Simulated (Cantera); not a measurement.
A perfectly stirred reactor is fed with C2H4 : O2 : N2 = 1 : 1.76 : 5.47 (molar parts), equivalence ratio 1.7, at 5.13 atm; it is adiabatic with a 798 K inlet, and is followed from long to short residence time, starting on the burning branch (τ in s: 0.11, 0.036, 0.012, 0.0041, 0.0014, 0.00046, 0.00015, 5.1e-05, 1.7e-05).

Cantera simulation using GRI-Mech 3.0 (53 species, 325 reactions); the numbers are that mechanism's predictions, not measurements. GRI-Mech 3.0 was tuned for natural gas; its chemistry of ethylene as a main component is partial and can be far from experiment.

What does this change do: C2H4 1 to 0.69 parts?


```
quantity                                                                          before                                   after
------------------------------------------------  --------------------------------------  --------------------------------------
blow-out, bracketed by the residence times tried  burning at 17.0 µs, the shortest tried  burning at 17.0 µs, the shortest tried
x(C2H4) at τ = 0.110 s                                                           1.62e-7                                 4.90e-8
x(O2) at τ = 0.110 s                                                             3.44e-5                                 0.00564
x(CO2) at τ = 0.110 s                                                             0.0374                                  0.0871
x(HCO) at τ = 0.110 s                                                            5.49e-7                                 1.89e-7
x(CH3) at τ = 0.110 s                                                            9.49e-7                                 2.32e-8
x(C2H4) at τ = 1.40 ms                                                           9.92e-6                                 3.63e-6
x(O2) at τ = 1.40 ms                                                            0.000222                                 0.00661
x(CO2) at τ = 1.40 ms                                                             0.0375                                  0.0862
x(HCO) at τ = 1.40 ms                                                            1.14e-6                                 4.43e-7
x(CH3) at τ = 1.40 ms                                                            4.12e-5                                 1.62e-6
```

What does this change do: inlet temperature 798 to 498 K?


```
quantity                                                                          before                                   after
------------------------------------------------  --------------------------------------  --------------------------------------
blow-out, bracketed by the residence times tried  burning at 17.0 µs, the shortest tried  burning at 17.0 µs, the shortest tried
x(C2H4) at τ = 0.110 s                                                           1.62e-7                                 5.54e-7
x(O2) at τ = 0.110 s                                                             3.44e-5                                 1.19e-5
x(CO2) at τ = 0.110 s                                                             0.0374                                  0.0395
x(HCO) at τ = 0.110 s                                                            5.49e-7                                 3.19e-7
x(CH3) at τ = 0.110 s                                                            9.49e-7                                 4.42e-6
x(C2H4) at τ = 1.40 ms                                                           9.92e-6                                 2.59e-5
x(O2) at τ = 1.40 ms                                                            0.000222                                0.000345
x(CO2) at τ = 1.40 ms                                                             0.0375                                  0.0402
x(HCO) at τ = 1.40 ms                                                            1.14e-6                                 1.05e-6
x(CH3) at τ = 1.40 ms                                                            4.12e-5                                0.000118
```
